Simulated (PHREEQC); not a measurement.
PHREEQC input (Pitzer model, pitzer.dat):

```
SOLUTION 1
  temp 20
  units mol/kgw
  pH 7 charge
  K 1.3
  B 0.128
  Na 0.064
  Si 0.0004
END
```

Output (species under 1e-12 mol/kgw left out):

```
Initial solution 1.

-----------------------------Solution composition------------------------------

	Elements           Molality       Moles

	B                 1.280e-01   1.280e-01
	K                 1.300e+00   1.300e+00
	Na                6.400e-02   6.400e-02
	Si                4.000e-04   4.000e-04

----------------------------Description of solution----------------------------

                                       pH  =  14.242      Charge balance
                                       pe  =   4.000
    Specific Conductance (µS/cm,  20°C)  = 180497
                        Density (g/cm³)  =   1.07019
                               Volume (L)  =   1.01237
                        Activity of water  =   0.951
                 Ionic strength (mol/kgw)  =   1.364e+00
                       Mass of water (kg)  =   1.000e+00
                 Total alkalinity (eq/kg)  =   1.364e+00
                       Temperature (°C)  =  20.00
                  Electrical balance (eq)  =   6.943e-12
 Percent error, 100*(Cat-|An|)/(Cat+|An|)  =   0.00
                               Iterations  =  22
                         Gamma iterations  =   4
                      Osmotic coefficient  =   1.01867
                         Density of water  =   0.99820
                                  Total H  = 1.127604e+02
                                  Total O  = 5.725502e+01

----------------------------Distribution of species----------------------------

                                                    MacInnes  MacInnes
                                MacInnes       Log       Log       Log    mole V
   Species          Molality    Activity  Molality  Activity     Gamma  cm³/mol

   OH-             1.235e+00   1.136e+00     0.092     0.055    -0.036     -1.82
   H2O             5.551e+01   9.512e-01     1.744    -0.022     0.000     18.05
B             1.280e-01
   B(OH)4-         1.280e-01   7.963e-02    -0.893    -1.099    -0.206     (0)
   B(OH)3          1.213e-06   8.322e-07    -5.916    -6.080    -0.163     38.83
   B4O5(OH)4-2     3.594e-11   1.245e-12   -10.444   -11.905    -1.460     (0)
   B3O3(OH)4-      9.212e-12   3.294e-12   -11.036   -11.482    -0.447     (0)
K             1.300e+00
   K+              1.300e+00   8.426e-01     0.114    -0.074    -0.188      9.88
Na            6.400e-02
   Na+             6.400e-02   3.376e-02    -1.194    -1.472    -0.278     -0.34
Si            4.000e-04
   H2SiO4-2        3.966e-04   1.494e-05    -3.402    -4.826    -1.424     (0)
   H3SiO4-         3.389e-06   1.762e-06    -5.470    -5.754    -0.284     28.86
   H4SiO4          7.530e-11   8.198e-11   -10.123   -10.086     0.037     52.53

------------------------------Saturation indices-------------------------------

  Phase               SI** log IAP   log K(293 K,   1 atm)

  Borax           -11.35      1.11   12.46  Na2(B4O5(OH)4):8H2O
  Boric_acid,s     -6.05     -6.08   -0.03  B(OH)3
  Chalcedony       -6.43    -10.04   -3.61  SiO2
  H2O(g)           -1.66     -0.02    1.63  H2O
  K2B4O7:4H2O      -9.87      4.04   13.91  K2B4O7:4H2O
  KB5O8:4H2O      -20.84    -16.17    4.67  KB5O8:4H2O
  NaB5O8:5H2O     -23.48    -17.59    5.89  NaB5O8:5H2O
  NaBO2:4H2O       -2.94      6.62    9.57  NaBO2:4H2O
  Quartz           -5.99    -10.04   -4.05  SiO2
  SiO2(a)          -7.34    -10.04   -2.71  SiO2

**For a gas, SI = log10(fugacity). Fugacity = pressure * phi / 1 atm.
  For ideal gases, phi = 1.
```

This is a speciation only: nothing precipitates in the calculation. Complexes and solids missing from the database can't appear. In brines, pH and single-ion activities rest on the MacInnes convention. Rows of some solids may be left out of the saturation table. The pe isn't typed and stays at its default of 4, so the indices of metals, sulfur and redox gases mean little. The printed conductance leaves out ions that have no diffusion coefficient in the database.
